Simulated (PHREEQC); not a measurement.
Dissolve 180 mmol/kgw CuCl2, 4.8 mmol/kgw HCl and 0.15 mmol/kgw Na2SO4 at 25 °C. Closed to the air; pH follows from the charge balance.

All values are PHREEQC results (ion-association model, wateq4f.dat), not measurements.

Each row changes one thing in this solution. No solid was allowed to form.

```tsv
case	pH	ionic strength (mol/kgw)	Cl- (mol/kgw)	SO4-2 (mol/kgw)	HSO4- (mol/kgw)	NaSO4- (mol/kgw)	SI of Halite (NaCl)	SI of Mirabilite (Na2SO4:10H2O)
as made	2.44	0.474	0.328	5.93e-5	6.63e-6	1.91e-8	-5.93	-11.17
CuCl2 left out	(withheld)	0.00517	0.00480	0.000111	3.84e-5	1.24e-7	-7.49	-10.08
temperature from 25 to 45 °C	2.44	0.414	0.297	6.01e-5	1.08e-5	2.17e-8	-6.02	-12.04
0.35 mol/kgw NaCl added	2.44	0.782	0.655	6.75e-5	6.34e-6	2.15e-5	-2.58	-5.12
diluted 100-fold with water	4.35	0.00543	0.00364	1.25e-6	4.35e-9	1.38e-11	-9.61	-16.04
HCl replaced by BaCl2 at the same molality	(withheld)	0.483	(withheld)	(withheld)	1.27e-7	1.93e-8	-5.92	-11.17
```

Task: What belongs in the gaps?

Result: 
- CuCl2 left out, pH: 2.35
- HCl replaced by BaCl2 at the same molality, pH: 4.16
- HCl replaced by BaCl2 at the same molality, Cl- (mol/kgw): 0.333
- HCl replaced by BaCl2 at the same molality, SO4-2 (mol/kgw): 6.02e-5

The ionic strength passes 0.7 mol/kgw, the rough limit of the ion-association models, in 0.35 mol/kgw NaCl added. Some of these states are supersaturated (in Barite, Atacamite, for instance). At this temperature some constants are extrapolated from 25 °C, and those without enthalpy data are left unchanged.
